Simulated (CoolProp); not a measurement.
The fluid at 293.15 K and 0.138 MPa (liquid) is heated at constant pressure to 306.2 K. The same conditions are run with several fluids, on thermodynamics alone (safety and materials aside).

Computed with CoolProp (reference Helmholtz-energy equation of state of each fluid (tetrahydrofuran: Fiedler 2023; the fluoroketone C6F12O (FK-5-1-12): McLinden 2015; n-nonane: Lemmon 2006; acetone: Lemmon 2006; isopentane: Lemmon 2006)).

Rank tetrahydrofuran, the fluoroketone C6F12O (FK-5-1-12), n-nonane, acetone, isopentane by heat (kJ/kg), highest first.

isopentane (29.8), n-nonane (28.9), acetone (28.0), tetrahydrofuran (22.6), the fluoroketone C6F12O (FK-5-1-12) (14.4)

| fluid | final density (kg/m³) |
|---|---|
| tetrahydrofuran | 873 |
| the fluoroketone C6F12O (FK-5-1-12) | 1580 |
| n-nonane | 708 |
| acetone | 776 |
| isopentane | 607 |
